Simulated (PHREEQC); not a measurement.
PHREEQC input (ion-association model, phreeqc.dat):

```
SOLUTION 1
  temp 20
  units mmol/kgw
  pH 7 charge
  Cl 29
  K 29
END
```

Output:

```
Initial solution 1.

-----------------------------Solution composition------------------------------

	Elements           Molality       Moles

	Cl                2.900e-02   2.900e-02
	K                 2.900e-02   2.900e-02

----------------------------Description of solution----------------------------

                                       pH  =   7.075      Charge balance
                                       pe  =   4.000
    Specific Conductance (µS/cm,  20°C)  = 3457
                        Density (g/cm³)  =   0.99958
                               Volume (L)  =   1.00258
                        Activity of water  =   0.999
                 Ionic strength (mol/kgw)  =   2.900e-02
                       Mass of water (kg)  =   1.000e+00
                 Total alkalinity (eq/kg)  =  -2.434e-19
                       Temperature (°C)  =  20.00
                  Electrical balance (eq)  =  -6.313e-19
 Percent error, 100*(Cat-|An|)/(Cat+|An|)  =  -0.00
                               Iterations  =   4
                                  Total H  = 1.110124e+02
                                  Total O  = 5.550622e+01

----------------------------Distribution of species----------------------------

                                               Log       Log       Log    mole V
   Species          Molality    Activity  Molality  Activity     Gamma  cm³/mol

   H+              9.598e-08   8.411e-08    -7.018    -7.075    -0.057      0.00
   OH-             9.598e-08   8.131e-08    -7.018    -7.090    -0.072     -4.17
   H2O             5.551e+01   9.990e-01     1.744    -0.000     0.000     18.05
Cl            2.900e-02
   Cl-             2.900e-02   2.462e-02    -1.538    -1.609    -0.071     18.03
H(0)          1.047e-25
   H2              5.234e-26   5.269e-26   -25.281   -25.278     0.003     28.61
K             2.900e-02
   K+              2.900e-02   2.459e-02    -1.538    -1.609    -0.072      8.95
O(0)          0.000e+00
   O2              0.000e+00   0.000e+00   -43.468   -43.465     0.003     29.98

------------------------------Saturation indices-------------------------------

  Phase               SI** log IAP   log K(293 K,   1 atm)

  H2(g)           -22.19    -25.28   -3.09  H2
  H2O(g)           -1.63     -0.00    1.63  H2O
  O2(g)           -40.61    -43.47   -2.85  O2
  Sylvite          -4.09     -3.22    0.87  KCl

**For a gas, SI = log10(fugacity). Fugacity = pressure * phi / 1 atm.
  For ideal gases, phi = 1.
```

No solid was allowed to form. Complexes and solids missing from the database can't appear. Rows of some solids may be left out of the saturation table. The pe isn't typed and stays at its default of 4, so the indices of metals, sulfur and redox gases mean little.
